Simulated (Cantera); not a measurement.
Cantera run, input and output.

```python
import numpy as np
import cantera as ct

gas = ct.Solution("gri30.yaml")
gas.TPX = 1923, 1400000, {'CH4': 1, 'H2O': 3.3}
reactor = ct.IdealGasConstPressureReactor(gas, energy="off", clone=False)
net = ct.ReactorNet([reactor])
net.rtol, net.atol = 1e-08, 1e-18
show = ['CH4', 'H2O', 'O2', 'CH2O', 'H2', 'CH3', 'H2O2']
times = np.geomspace(0.0002, 100, 15)

steps = ct.SolutionArray(gas, extra=["t"])
rows = []
print(f"{'t/s':>10s}{'T/K':>9s}{'P/Pa':>11s}" + "".join(f"{s:>11s}" for s in show))
for t in times:
    while net.time < t:
        t_next = net.step()
        steps.append(gas.state, t=t_next)
    rows.append([np.interp(t, steps.t, y) for y in (steps.T, steps.P, *steps(*show).X.T)])
    print(f"{t:10.3e}{rows[-1][0]:9.1f}{rows[-1][1]:11.4g}" + "".join(f"{x:11.3e}" for x in rows[-1][2:]))
rate = np.gradient(steps.T, steps.t)
print("integrator steps:", len(steps.t))
if steps.T.max() > steps.T[0] + 200:
    print(f"time of steepest temperature rise: {steps.t[rate.argmax()]:.4e} s")
gas.TPX = 1923, 1400000, {'CH4': 1, 'H2O': 3.3}
gas.equilibrate("TP")
print(f"equilibrium (TP): T = {gas.T:.1f} K  " + "  ".join(f"{s} {gas[s].X[0]:.3e}" for s in show))
```

Output:

```
       t/s      T/K       P/Pa        CH4        H2O         O2       CH2O         H2        CH3       H2O2
 2.000e-04   1923.0    1.4e+06  7.401e-02  6.479e-01  9.013e-09  3.760e-05  2.076e-01  7.512e-04  3.860e-10
 5.106e-04   1923.0    1.4e+06  4.432e-02  6.013e-01  5.400e-09  1.892e-05  2.661e-01  4.276e-04  2.974e-10
 1.304e-03   1923.0    1.4e+06  3.011e-02  5.415e-01  3.373e-09  9.798e-06  3.236e-01  2.714e-04  2.099e-10
 3.328e-03   1923.0    1.4e+06  2.350e-02  4.695e-01  2.037e-09  5.113e-06  3.845e-01  1.932e-04  1.316e-10
 8.498e-03   1923.0    1.4e+06  1.549e-02  4.009e-01  1.296e-09  2.405e-06  4.429e-01  1.175e-04  8.199e-11
 2.170e-02   1923.0    1.4e+06  6.005e-03  3.574e-01  9.543e-10  9.805e-07  4.828e-01  4.339e-05  5.921e-11
 5.539e-02   1923.0    1.4e+06  5.487e-04  3.440e-01  8.524e-10  4.397e-07  4.969e-01  3.906e-06  5.327e-11
 1.414e-01   1923.0    1.4e+06  1.689e-06  3.431e-01  8.526e-10  3.906e-07  4.980e-01  1.207e-08  5.340e-11
 3.611e-01   1923.0    1.4e+06  7.386e-07  3.431e-01  8.527e-10  3.905e-07  4.980e-01  5.280e-09  5.340e-11
 9.218e-01   1923.0    1.4e+06  7.386e-07  3.431e-01  8.527e-10  3.905e-07  4.980e-01  5.280e-09  5.340e-11
 2.354e+00   1923.0    1.4e+06  7.386e-07  3.431e-01  8.527e-10  3.905e-07  4.980e-01  5.280e-09  5.340e-11
 6.009e+00   1923.0    1.4e+06  7.386e-07  3.431e-01  8.527e-10  3.905e-07  4.980e-01  5.280e-09  5.340e-11
 1.534e+01   1923.0    1.4e+06  7.386e-07  3.431e-01  8.527e-10  3.905e-07  4.980e-01  5.280e-09  5.340e-11
 3.917e+01   1923.0    1.4e+06  7.386e-07  3.431e-01  8.527e-10  3.905e-07  4.980e-01  5.280e-09  5.340e-11
 1.000e+02   1923.0    1.4e+06  7.386e-07  3.431e-01  8.527e-10  3.905e-07  4.980e-01  5.280e-09  5.340e-11
integrator steps: 2113
equilibrium (TP): T = 1923.0 K  CH4 8.034e-07  H2O 3.431e-01  O2 8.527e-10  CH2O 3.905e-07  H2 4.980e-01  CH3 5.743e-09  H2O2 5.340e-11
```

Model: GRI-Mech 3.0 (53 species, 325 reactions), integrated in Cantera. The pressure lies above the range GRI-Mech 3.0 was tuned for (to about 10 atm).
